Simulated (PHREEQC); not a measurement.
A made-up water analysis in mg/L, 25 °C, pH 5.86, pe 0.2:

```tsv
constituent	mg/L
Na	9.99
K	0.25
Ca	8.22
Mg	1.56
Cl	2.03
S(6) as SO4	22.5
Alkalinity as HCO3	27.9
Br	0.132
Fe(2)	1.14
Ba	0.0701
B	0.0803
```

Valence states are taken as typed.

Computed with PHREEQC (ion-association model, wateq4f.dat).

```json
[
 {"quantity": "Fe+2 (mol/kgw)", "before": "1.91e-5", "after": "3.64e-5"},
 {"quantity": "SI of Barite (BaSO4)", "before": "-0.15", "after": "+0.36"},
 {"quantity": "SI of Siderite (FeCO3)", "before": "-1.73", "after": "-1.18"}
]
```

### Question
Name the change that produced these shifts.
A) Ca from 8.22 to 24.7 mg/L
B) pH from 5.86 to 5.56 at the same alkalinity
C) Cl from 2.03 to 6.09 mg/L
D) all concentrations times 2 at the same typed pH

### Answer
D, all concentrations times 2 at the same typed pH

Precipitation was switched off in this run. Some of these states are supersaturated (in Barite, for instance).
